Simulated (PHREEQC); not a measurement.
PHREEQC input (ion-association model, phreeqc.dat):

```
SOLUTION 1
  temp 25
  units mmol/kgw
  pH 7 charge
END
USE solution 1
INCREMENTAL_REACTIONS true
KINETICS 1
  Quartz
    -formula SiO2
    -m0 0.17
    -parms 21 1
  -steps 8000 4700 7400 11700 18700 29500 47000 74000 117000 187000 295000 470000 740000 1.17e+06 1.87e+06 2.95e+06
  -cvode true
EQUILIBRIUM_PHASES 1
  CO2(g) -0.5 10
  O2(g) -0.68 10
SELECTED_OUTPUT 1
  -reset false
  -pH true
  -pe true
  -ionic_strength true
  -water true
  -kinetic_reactants Quartz
  -totals C Si C(-4) C(4)
  -molalities H+ H4SiO4 CO3-2 OH- O2 HCO3- CO2 (CO2)2 H3SiO4- H2SiO4-2
  -saturation_indices Quartz
PRINT
  -reset false
END
```

Selected output (columns that matter, 9 of 16 rows; time (s) added in front):

```
time (s)	Si	m_H4SiO4	si_Quartz	dk_Quartz
8000	5.8035e-10	5.8035e-10	-5.2557	-5.8035e-10
20100	1.4581e-09	1.4581e-09	-4.8556	-5.3682e-10
50500	3.6634e-09	3.6634e-09	-4.4555	-1.3565e-09
127000	9.2126e-09	9.2126e-09	-4.055	-3.4093e-09
318000	2.3066e-08	2.3066e-08	-3.6565	-8.4857e-09
505000	3.6626e-08	3.6626e-08	-3.4556	-1.3561e-08
1.27e+06	9.2077e-08	9.2077e-08	-3.0553	-3.4063e-08
3.18e+06	2.3035e-07	2.3035e-07	-2.657	-8.4674e-08
8e+06	5.7837e-07	5.7837e-07	-2.2572	-2.1285e-07
```
